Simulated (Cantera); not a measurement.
Cantera with NASA thermochemical tables; ideal gases at 1 bar, condensed phases pure. Values are per mole of reaction as written; species without (g) are pure solids or liquids, kept so even where they would boil at 1 bar.

Between 498 and 898 K, where is each reaction favourable under standard conditions?
- 2 Cr₂N + 2 NH₃(g) → 4 CrN + 3 H₂(g)


- 2 Cr₂N + 2 NH₃(g) → 4 CrN + 3 H₂(g): ΔG° is -143 kJ at 498 K and -172 kJ at 898 K; it stays negative (K > 1). ΔH° is -101 kJ and ΔS° 79 J/K at 898 K.
